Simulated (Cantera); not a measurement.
Mixture: C2H4 : O2 : N2 = 1 : 3.23 : 19 (molar parts), equivalence ratio 0.93, at 35.0 bar, adiabatic and at constant volume. Ignition delay is the time to a rise of 400 K.

Computed with Cantera and GRI-Mech 3.0 (53 species, 325 reactions). GRI-Mech 3.0 was tuned for natural gas; its chemistry of ethylene as a main component is partial and can be far from experiment. The pressure lies above the range GRI-Mech 3.0 was tuned for (to about 10 atm).

Problem. Predict: delay at 1250 K; delay at 1400 K; delay at 1550 K; delay at 1700 K; delay at 1850 K; apparent activation energy between 1700 and 1850 K.

Solution. 
```
Property                                                 Value
--------------------------------------------------  ----------
delay at 1250 K                                       0.457 ms
delay at 1400 K                                        26.8 µs
delay at 1550 K                                        3.02 µs
delay at 1700 K                                        1.02 µs
delay at 1850 K                                       0.550 µs
apparent activation energy between 1700 and 1850 K  110 kJ/mol
```
